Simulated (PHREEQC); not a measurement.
PHREEQC input (ion-association model, wateq4f.dat):

```
SOLUTION 1
  temp 25
  units mol/kgw
  pH 7 charge
  S(6) 0.00458
  Zn 0.004
END
```

Output (species under 1e-08 mol/kgw left out):

```
Initial solution 1.

-----------------------------Solution composition------------------------------

	Elements           Molality       Moles

	S(6)              4.580e-03   4.580e-03
	Zn                4.000e-03   4.000e-03

----------------------------Description of solution----------------------------

                                       pH  =   3.062      Charge balance
                                       pe  =   4.000
                        Activity of water  =   1.000
                 Ionic strength (mol/kgw)  =   1.338e-02
                       Mass of water (kg)  =   1.000e+00
                 Total alkalinity (eq/kg)  =  -1.160e-03
                       Temperature (°C)  =  25.00
                  Electrical balance (eq)  =  -1.138e-13
 Percent error, 100*(Cat-|An|)/(Cat+|An|)  =  -0.00
                               Iterations  =   6
                                  Total H  = 1.110136e+02
                                  Total O  = 5.552454e+01

----------------------------Distribution of species----------------------------

                                               Log       Log       Log    mole V
   Species          Molality    Activity  Molality  Activity     Gamma  cm³/mol

   H+              9.587e-04   8.664e-04    -3.018    -3.062    -0.044      0.00
   H2O             5.551e+01   9.999e-01     1.744    -0.000     0.000     18.07
S(6)          4.580e-03
   SO4-2           3.363e-03   2.128e-03    -2.473    -2.672    -0.199     (0)
   ZnSO4           9.620e-04   9.649e-04    -3.017    -3.016     0.001     (0)
   HSO4-           2.013e-04   1.792e-04    -3.696    -3.747    -0.050     (0)
   Zn(SO4)2-2      2.665e-05   1.669e-05    -4.574    -4.778    -0.203     (0)
Zn            4.000e-03
   Zn+2            3.011e-03   1.935e-03    -2.521    -2.713    -0.192     (0)
   ZnSO4           9.620e-04   9.649e-04    -3.017    -3.016     0.001     (0)
   Zn(SO4)2-2      2.665e-05   1.669e-05    -4.574    -4.778    -0.203     (0)

------------------------------Saturation indices-------------------------------

  Phase               SI** log IAP   log K(298 K,   1 atm)

  Bianchite        -3.62     -5.39   -1.76  ZnSO4:6H2O
  Goslarite        -3.43     -5.39   -1.96  ZnSO4:7H2O
  H2(g)           -14.12    -17.27   -3.15  H2
  H2O(g)           -1.51     -0.00    1.51  H2O
  O2(g)           -54.94    -57.83   -2.89  O2
  Zincite(c)       -7.73      3.41   11.14  ZnO
  Zincosite        -8.40     -5.39    3.01  ZnSO4
  Zn(OH)2-a        -9.04      3.41   12.45  Zn(OH)2
  Zn(OH)2-b        -8.34      3.41   11.75  Zn(OH)2
  Zn(OH)2-c        -8.79      3.41   12.20  Zn(OH)2
  Zn(OH)2-e        -8.09      3.41   11.50  Zn(OH)2
  Zn(OH)2-g        -8.30      3.41   11.71  Zn(OH)2
  Zn2(OH)2SO4      -9.47     -1.97    7.50  Zn2(OH)2SO4
  Zn3O(SO4)2      -26.38     -7.36   19.02  ZnO:2ZnSO4
  Zn4(OH)6SO4     -23.55      4.85   28.40  Zn4(OH)6SO4
  ZnMetal         -36.47    -10.71   25.76  Zn
  ZnO(a)           -7.90      3.41   11.31  ZnO
  ZnSO4:H2O        -4.82     -5.39   -0.57  ZnSO4:H2O

**For a gas, SI = log10(fugacity). Fugacity = pressure * phi / 1 atm.
  For ideal gases, phi = 1.
```

No solid was allowed to form. Rows of some solids may be left out of the saturation table. The pe isn't typed and stays at its default of 4, so the indices of metals, sulfur and redox gases mean little.
